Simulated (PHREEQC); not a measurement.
Solution (25 °C): 9.4 mmol/kgw NiSO4, 0.11 mmol/kgw CaCl2 and 0.071 mmol/kgw HCl. Closed to the air; pH follows from the charge balance.

Model: ion-association model, wateq4f.dat, run in PHREEQC.

Give the saturation index SI = log(IAP/K) of Morenosite (NiSO4:7H2O), Ni(OH)2 (Ni(OH)2), before anything precipitates. Which could form?

Morenosite -2.52; Ni(OH)2 -4.56. All of them are undersaturated. (pH 4.34.)
